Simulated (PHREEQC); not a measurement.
Dissolve 3.5e-05 mol/kgw HNO3, 0.00069 mol/kgw CuSO4 and 5.5e-06 mol/kgw MnSO4 at 25 °C. Closed to the air; pH follows from the charge balance.

All values are PHREEQC results (ion-association model, wateq4f.dat), not measurements.

Problem. Give the saturation index SI = log(IAP/K) of Cu(OH)2 (Cu(OH)2), Tenorite (CuO), Chalcanthite (CuSO4:5H2O), Antlerite (Cu3(OH)4SO4), before anything precipitates. Which could form?

Solution. Cu(OH)2 -2.94; Tenorite -1.92; Chalcanthite -3.94; Antlerite -3.46. All of them are undersaturated. (pH 4.50.)
